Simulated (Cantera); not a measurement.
Cantera run:

```python
import numpy as np
import cantera as ct

gas_names = """
    O2 SO2
""".split()
cond_names = """
    Fe(c) FeO(s) FeS(c) Fe2O3(s) Fe3O4(s)
""".split()


# ... load() reads the species with a 1 bar reference pressure and builds the phases ...
species = {s.name: s for s in load("nasa_gas.yaml", gas_names) + load("nasa_condensed.yaml", cond_names)}
T = 1450
g = {n: (s.thermo.h(T) - T * s.thermo.s(T)) / (ct.gas_constant * T * np.log(10)) for n, s in species.items()}
valid = cond_names  # the entries whose range holds T


def stable(la, lb):
    # potentials (over RT ln 10) of the two non-metals from log10 p(O2) and log10 p(SO2) in bar
    mu = {}
    mu["O"] = (g["O2"] + la) / 2
    mu["S"] = (g["SO2"] + lb - 2 * mu["O"]) / 1
    cost = {}
    for n in valid:
        c = species[n].composition
        cost[n] = (g[n] - sum(c.get(e, 0) * m for e, m in mu.items())) / c["Fe"]
    return min(cost, key=cost.get)


results = []
for lb in [1, -0.7, -2.4, -4.1, -5.8, -7.5, -9.2, -10.9, -12.6, -14.3, -16]:
    row = [stable(la, lb) for la in [-30, -28.7, -27.4, -26.1, -24.8, -23.5, -22.2, -20.9, -19.6, -18.3, -17, -15.7, -14.3, -13, -11.7, -10.4, -9.1, -7.8, -6.5, -5.2, -3.9, -2.6, -1.3, 0]]
    results.append(row)
    print(f"{lb:6.1f}  " + " ".join(f"{valid.index(n):x}" for n in row))
print("key: " + ", ".join(f"{i:x} {n}" for i, n in enumerate(valid)))
```

It prints:

```
   1.0  2 2 2 2 2 2 2 2 2 2 2 2 2 2 2 2 2 4 4 4 4 3 3 3
  -0.7  2 2 2 2 2 2 2 2 2 2 2 2 2 2 2 2 1 4 4 4 4 3 3 3
  -2.4  2 2 2 2 2 2 2 2 2 2 2 2 2 2 2 2 1 4 4 4 4 3 3 3
  -4.1  2 2 2 2 2 2 2 2 2 2 2 2 2 2 2 1 1 4 4 4 4 3 3 3
  -5.8  2 2 2 2 2 2 2 2 2 2 2 2 2 2 1 1 1 4 4 4 4 3 3 3
  -7.5  2 2 2 2 2 2 2 2 2 2 2 2 2 0 1 1 1 4 4 4 4 3 3 3
  -9.2  2 2 2 2 2 2 2 2 2 2 2 0 0 0 1 1 1 4 4 4 4 3 3 3
 -10.9  2 2 2 2 2 2 2 2 2 2 0 0 0 0 1 1 1 4 4 4 4 3 3 3
 -12.6  2 2 2 2 2 2 2 2 2 0 0 0 0 0 1 1 1 4 4 4 4 3 3 3
 -14.3  2 2 2 2 2 2 2 0 0 0 0 0 0 0 1 1 1 4 4 4 4 3 3 3
 -16.0  2 2 2 2 2 2 0 0 0 0 0 0 0 0 1 1 1 4 4 4 4 3 3 3
key: 0 Fe(c), 1 FeO(s), 2 FeS(c), 3 Fe2O3(s), 4 Fe3O4(s)
```

Standard-state values (1 bar) from the NASA 1993 polynomials, evaluated with Cantera. FeO, FeS: taken at fixed stoichiometry. Part of the grid cannot be reached: there another gas would pass 10 bar, or a non-metal would condense.
